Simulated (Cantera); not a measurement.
## Equilibrium for thermal oxidation and active oxidation of silicon: Si + H₂O + H₂

Charge: 1 mol Si, a varied amount of H₂O, 24 mol H₂, equilibrated at 0.00133 bar.

These are equilibrium values from Cantera (NASA tables, ideal gas, pure condensed phases), not measurements of a reactor. Candidate condensed phases: H₂O, Si, SiO₂; 18 gas species. Mutual solubility and eutectic melting of coexisting phases are not modelled. The tables hold silica as quartz up to 1696 K and as liquid above; real silica turns to tridymite and cristobalite and melts near 1996 K. Equilibrium is a limit: real reactors are often held back by kinetics, nucleation or transport.

Problem. Map the stable condensed phases over T = 1100, 1200, 1300, 1400, 1500, 1600, 1700, 1800, 1900, 2000 °C and n(H₂O) in mol = 0.6, 0.71, 0.83, 0.97, 1.1, 1.3, 1.6, 1.8, 2.1, 2.5, 3, 3.5, 4.1.

Solution. 
```
T in °C \ n(H₂O) in mol
          0.6 0.71 0.83 0.97  1.1  1.3  1.6  1.8  2.1  2.5    3  3.5  4.1
   2000     A    A    A    A    A    A    A    A    A    A    A    A    A
   1900     A    A    A    A    A    A    A    A    A    A    A    A    A
   1800     A    A    A    A    A    A    A    A    A    A    A    A    A
   1700     A    A    A    A    A    A    A    A    A    A    A    A    A
   1600     B    B    A    A    A    A    A    A    A    A    A    A    A
   1500     B    B    B    A    A    A    A    C    C    C    C    C    C
   1400     B    B    B    B    C    C    C    C    C    C    C    C    C
   1300     B    B    B    B    C    C    C    C    C    C    C    C    C
   1200     B    B    B    B    C    C    C    C    C    C    C    C    C
   1100     B    B    D    D    D    C    C    C    C    C    C    C    C
```
A: gas only; B: Si; C: SiO₂; D: Si + SiO₂.
